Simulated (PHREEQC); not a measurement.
PHREEQC input (Pitzer model, pitzer.dat):

```
SOLUTION 1
  temp 20
  units mol/kgw
  pH 7 charge
  S(6) 0.0074
  K 0.0148
  C(4) 1 CO2(g) -3.4
END
```

Output (species under 1e-12 mol/kgw left out):

```
Initial solution 1.

-----------------------------Solution composition------------------------------

	Elements           Molality       Moles

	C(4)              1.904e-05   1.904e-05  Equilibrium with CO2(g)
	K                 1.480e-02   1.480e-02
	S(6)              7.400e-03   7.400e-03

----------------------------Description of solution----------------------------

                                       pH  =   5.657      Charge balance
                                       pe  =   4.000
    Specific Conductance (µS/cm,  20°C)  = 1744
                        Density (g/cm³)  =   0.99925
                               Volume (L)  =   1.00204
                        Activity of water  =   1.000
                 Ionic strength (mol/kgw)  =   2.220e-02
                       Mass of water (kg)  =   1.000e+00
                 Total alkalinity (eq/kg)  =   1.271e-16
                       Total CO2 (mol/kg)  =   1.904e-05
                       Temperature (°C)  =  20.00
                  Electrical balance (eq)  =  -1.106e-12
 Percent error, 100*(Cat-|An|)/(Cat+|An|)  =  -0.00
                               Iterations  =  20
                         Gamma iterations  =   3
                      Osmotic coefficient  =   0.90736
                         Density of water  =   0.99820
                                  Total H  = 1.110124e+02
                                  Total O  = 5.553586e+01

----------------------------Distribution of species----------------------------

                                                    MacInnes  MacInnes
                                MacInnes       Log       Log       Log    mole V
   Species          Molality    Activity  Molality  Activity     Gamma  cm³/mol

   H+              2.607e-06   2.201e-06    -5.584    -5.657    -0.073      0.00
   OH-             3.582e-09   3.108e-09    -8.446    -8.507    -0.062     -4.20
   H2O             5.551e+01   9.996e-01     1.744    -0.000     0.000     18.05
C(4)          1.904e-05
   CO2             1.555e-05   1.559e-05    -4.808    -4.807     0.001     34.19
   HCO3-           3.484e-06   3.010e-06    -5.458    -5.521    -0.064     24.48
   CO3-2           9.806e-11   5.622e-11   -10.009   -10.250    -0.242     -3.90
K             1.480e-02
   K+              1.480e-02   1.260e-02    -1.830    -1.900    -0.070      8.93
S(6)          7.400e-03
   SO4-2           7.399e-03   4.154e-03    -2.131    -2.382    -0.251     14.29
   HSO4-           8.809e-07   7.590e-07    -6.055    -6.120    -0.065     40.01

------------------------------Saturation indices-------------------------------

  Phase               SI** log IAP   log K(293 K,   1 atm)

  Arcanite         -4.23     -6.18   -1.95  K2SO4
  CO2(g)           -3.40     -4.81   -1.41  CO2	 Pressure   0.0 atm, phi 1.000
  H2O(g)           -1.63     -0.00    1.63  H2O
  Kalicinite       -7.87    -17.81   -9.94  KHCO3
  Misenite        -55.01    -65.81  -10.81  K8H6(SO4)7

**For a gas, SI = log10(fugacity). Fugacity = pressure * phi / 1 atm.
  For ideal gases, phi = 1.
```

Precipitation was switched off in this run. Species that the database lacks are ignored. Rows of some solids may be left out of the saturation table. The pe isn't typed and stays at its default of 4, so the indices of metals, sulfur and redox gases mean little.
